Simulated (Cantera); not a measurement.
Cantera with NASA thermochemical tables; ideal gases at 1 bar, condensed phases pure. Values are per mole of reaction as written; species without (g) are pure solids or liquids, kept so even where they would boil at 1 bar.

2 NH4Cl → 4 H2(g) + 2 Cl(g) + N2(g), with ΔH° = 871.7 kJ and ΔS° = 854.8 J/K at 300 K.

Problem. How far is the shortcut ΔG° ≈ ΔH°(300 K) − T·ΔS°(300 K) from the full temperature-dependent value at 400, 425, 450, 475, 500, 525, 550, 575, 600 K?

Solution. 
| T (K) | shortcut (kJ) | full (kJ) | difference (kJ) | difference in log10 K |
|---|---|---|---|---|
| 400 | 529.8 | 529.7 | 0.1 | -0.01 |
| 425 | 508.4 | 508.4 | 0.1 | -0.01 |
| 450 | 487.1 | 487.0 | 0.0 | 0.00 |
| 475 | 465.7 | 466.0 | -0.3 | 0.04 |
| 500 | 444.3 | 445.1 | -0.8 | 0.08 |
| 525 | 422.9 | 424.2 | -1.3 | 0.13 |
| 550 | 401.6 | 403.3 | -1.7 | 0.16 |
| 575 | 380.2 | 382.4 | -2.2 | 0.20 |
| 600 | 358.8 | 361.5 | -2.6 | 0.23 |
The shortcut ignores the heat-capacity change of the reaction.
